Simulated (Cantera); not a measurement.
Cantera run:

```python
import numpy as np
import cantera as ct

gas_names = """
    OH Cs
""".split()
cond_names = """
    CsOH(a) CsOH(b) CsOH(c) CsOH(L)
""".split()


def load(file, names, dense=False):
    # The tables refer to 1 bar. Condensed volumes are neglected.
    table = {s.name: s for s in ct.Species.list_from_file(file)}
    out = []
    for n in names:
        d = dict(table[n].input_data)
        d["thermo"] = dict(d["thermo"], **{"reference-pressure": 1e5})
        if dense:
            d["equation-of-state"] = {"model": "constant-volume", "density": "1e6 g/cm^3"}
        out.append(ct.Species.from_dict(d))
    return out


species = {s.name: s for s in load("nasa_gas.yaml", gas_names) + load("nasa_condensed.yaml", cond_names)}
# Each term lists the table entries of one substance; the one whose range holds T is used.
reactions = {
    'OH(g) + Cs(g) = CsOH':
        [(-1, ['OH']), (-1, ['Cs']), (1, ['CsOH(a)', 'CsOH(b)', 'CsOH(c)', 'CsOH(L)'])],
}


def pick(names, T):
    return next(species[n] for n in names if species[n].thermo.min_temp <= T <= species[n].thermo.max_temp)


results = []
for label, terms in reactions.items():
    print(label)
    print("     T/K   dH/kJ  dS/(J/K)   dG/kJ   log10 K")
    for T in [300, 598, 648, 698, 748, 798, 848, 898, 948, 998, 1048, 1098]:
        used = [(nu, pick(names, T)) for nu, names in terms]
        dH = sum(nu * s.thermo.h(T) for nu, s in used) / 1e6
        dS = sum(nu * s.thermo.s(T) for nu, s in used) / 1e3
        dG = dH - T * dS / 1e3
        logK = -dG * 1e6 / (ct.gas_constant * T * np.log(10))
        results.append((label, T, dH, dS, dG, logK, [s.name for _, s in used]))
        print(f"{T:8g} {dH:8.1f} {dS:8.1f} {dG:8.1f} {logK:8.2f}")
```

Output:

```
OH(g) + Cs(g) = CsOH
     T/K   dH/kJ  dS/(J/K)   dG/kJ   log10 K
     300   -532.5   -260.5   -454.4    79.11
     598   -512.5   -219.1   -381.4    33.32
     648   -510.9   -216.6   -370.5    29.87
     698   -509.3   -214.3   -359.8    26.92
     748   -507.8   -212.1   -349.1    24.38
     798   -506.2   -210.1   -338.5    22.16
     848   -504.7   -208.3   -328.1    20.21
     898   -503.2   -206.5   -317.7    18.48
     948   -501.6   -204.8   -307.4    16.94
     998   -500.1   -203.3   -297.2    15.56
    1048   -498.6   -201.8   -287.1    14.31
    1098   -497.1   -200.4   -277.0    13.18
```

Source: NASA polynomial tables (part measured, part estimated), evaluated in Cantera. Condensed species are held in their standard states even where they would react or evaporate.
